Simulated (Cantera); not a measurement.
Predominance diagram of V at 377 °C against the partial pressures of O2 and N2 (log10, bar). Standard-state values (1 bar) from the NASA 1993 polynomials, evaluated with Cantera. Candidates: V(s), VN(s), VO(s), V2O3(s), V2O4(s), V2O5(s). Only these pure phases compete in this equilibrium. VN, VO: taken at fixed stoichiometry. Not in the tables: V3O5 to V6O13, V2N.

Problem. Which phase is stable at these pairs, and which metal-bearing vapour leads over it? (-23, -4.1); (-5.5, -9.2); (-12, -9.2); (-5.5, 1); (-14.2, -1.6); (-3.3, -11.8); (-9.9, -9.2)

Solution. 
```
log p(O2)  log p(N2)    phase  chief vapour  log p (bar)
---------  ---------  -------  ------------  -----------
-23             -4.1  V2O4(s)           VO2        -28.1
-5.5            -9.2  V2O5(s)           VO2        -29.3
-12             -9.2  V2O4(s)           VO2        -28.1
-5.5               1  V2O5(s)           VO2        -29.3
-14.2           -1.6  V2O4(s)           VO2        -28.1
-3.3           -11.8  V2O5(s)           VO2        -29.9
-9.9            -9.2  V2O5(s)           VO2        -28.2
```
